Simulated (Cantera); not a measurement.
## Dilute partial oxidation

A perfectly stirred reactor is fed with C2H6 : O2 : N2 = 0.016 : 0.014 : 1 (molar parts), at 4.50 bar; it is held at 1450 K, and followed from long to short residence time.

Cantera simulation using GRI-Mech 3.0 (53 species, 325 reactions); the numbers are that mechanism's predictions, not measurements.

```json
[
 {"τ (s)": "1.0", "x C2H6": "2.76e-5", "x O2": "0.000212", "x NO2": "<1e-12", "x H2": "0.0185", "x H2O": "0.0106", "x N2O": "8.90e-10"},
 {"τ (s)": "0.49", "x C2H6": "4.20e-5", "x O2": "0.000305", "x NO2": "1.53e-12", "x H2": "0.0188", "x H2O": "0.0106", "x N2O": "1.42e-9"},
 {"τ (s)": "0.23", "x C2H6": "6.42e-5", "x O2": "0.000435", "x NO2": "2.80e-12", "x H2": "0.0193", "x H2O": "0.0105", "x N2O": "2.20e-9"},
 {"τ (s)": "0.11", "x C2H6": "9.61e-5", "x O2": "0.000605", "x NO2": "4.86e-12", "x H2": "0.0196", "x H2O": "0.0104", "x N2O": "3.20e-9"},
 {"τ (s)": "0.051", "x C2H6": "0.000146", "x O2": "0.000845", "x NO2": "8.47e-12", "x H2": "0.0199", "x H2O": "0.0102", "x N2O": "4.53e-9"},
 {"τ (s)": "0.024", "x C2H6": "0.000223", "x O2": "0.00117", "x NO2": "1.44e-11", "x H2": "0.0200", "x H2O": "0.00987", "x N2O": "6.12e-9"},
 {"τ (s)": "0.011", "x C2H6": "0.000351", "x O2": "0.00164", "x NO2": "2.45e-11", "x H2": "0.0197", "x H2O": "0.00940", "x N2O": "8.09e-9"},
 {"τ (s)": "0.0054", "x C2H6": "0.000540", "x O2": "0.00224", "x NO2": "3.90e-11", "x H2": "0.0192", "x H2O": "0.00884", "x N2O": "1.01e-8"},
 {"τ (s)": "0.0025", "x C2H6": "0.000877", "x O2": "0.00313", "x NO2": "6.27e-11", "x H2": "0.0182", "x H2O": "0.00807", "x N2O": "1.22e-8"},
 {"τ (s)": "0.0012", "x C2H6": "0.00142", "x O2": "0.00433", "x NO2": "9.33e-11", "x H2": "0.0167", "x H2O": "0.00717", "x N2O": "1.34e-8"},
 {"τ (s)": "0.00056", "x C2H6": "0.00237", "x O2": "0.00606", "x NO2": "1.24e-10", "x H2": "0.0144", "x H2O": "0.00597", "x N2O": "1.30e-8"}
]
```
x: mole fraction; the columns are a selection and need not sum to one.
